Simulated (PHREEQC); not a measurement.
Predominance of Ca at 40 °C: total Ca 4e-05 mol/kgw, in an inert sodium salt; pH is set by adding NaOH or an inert acid, and the ionic strength runs from 0.010 to 0.33 mol/kgw over the map. No CO2 enters from the air. The second axis is log10 of total P in mol/kgw; Ca is present as Ca, under 0.21 atm of O2. The run lets Portlandite, Hydroxyapatite precipitate or redissolve, and no other solid.  Each point names the form that holds most of the Ca.

Computed with PHREEQC (ion-association model, wateq4f.dat).

```
log total P | pH from 1 to 9 in steps of 0.67
  -1.2 | 1111111113222
  -1.7 | 1111111113222
  -2.2 | 1111111111222
  -2.7 | 1111111111222
  -3.2 | 1111111111222
  -3.7 | 1111111111122
  -4.2 | 1111111111122
  -4.7 | 1111111111112
  -5.2 | 1111111111111
  -5.7 | 1111111111111
  -6.2 | 1111111111111
  -6.7 | 1111111111111
  -7.2 | 1111111111111
```

Key: 1 = Ca+2, 2 = Hydroxyapatite (solid), 3 = CaHPO4 (aq).

Phases and species missing from the database can't appear, and slow reactions may keep a real system off this map. H3PO4, which wateq4f.dat lacks, is added to it with the constant of phreeqc.dat. At this temperature some constants are extrapolated from 25 °C, and those without enthalpy data are left unchanged.
